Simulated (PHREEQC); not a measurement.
Geothermal or formation water (model solution)

Model water analysis in mg/kgw, 70 °C, pH 8.79:

```json
[
 {"constituent": "Na", "mg/kgw": "3100"},
 {"constituent": "K", "mg/kgw": "1070"},
 {"constituent": "Ca", "mg/kgw": "44.2"},
 {"constituent": "Mg", "mg/kgw": "510"},
 {"constituent": "Cl", "mg/kgw": "6700"},
 {"constituent": "S(6) as SO4", "mg/kgw": "918"},
 {"constituent": "Alkalinity as HCO3", "mg/kgw": "29.2"},
 {"constituent": "Sr", "mg/kgw": "54.2"},
 {"constituent": "Ba", "mg/kgw": "5.5"}
]
```

Valence states are taken as typed.

The numbers come from PHREEQC with the Pitzer model, pitzer.dat.

The ionic strength comes out as 0.240 mol/kgw. The activity of water is 0.994, the specific conductance comes out as 43800 µS/cm and the density comes out as 0.987 g/cm³. The osmotic coefficient comes out as 0.893. The charge-balance error is -0.2 %.

| species | molality | activity | log γ |
|---|---|---|---|
| Cl- | 0.189 | 0.130 | -0.161 |
| Na+ | 0.135 | 0.0970 | -0.143 |
| K+ | 0.0274 | 0.0192 | -0.155 |
| Mg+2 | 0.0208 | 0.00525 | -0.598 |
| SO4-2 | 0.00956 | 0.00151 | -0.802 |
| Ca+2 | 0.00110 | 0.000252 | -0.641 |
| Sr+2 | 0.000619 | 0.000148 | -0.620 |

This is a speciation only: nothing precipitates in the calculation. The solution is supersaturated, for example in Barite, Celestite, so a real one may precipitate; this is no full list. At this temperature some constants are extrapolated from 25 °C, and those without enthalpy data are left unchanged.
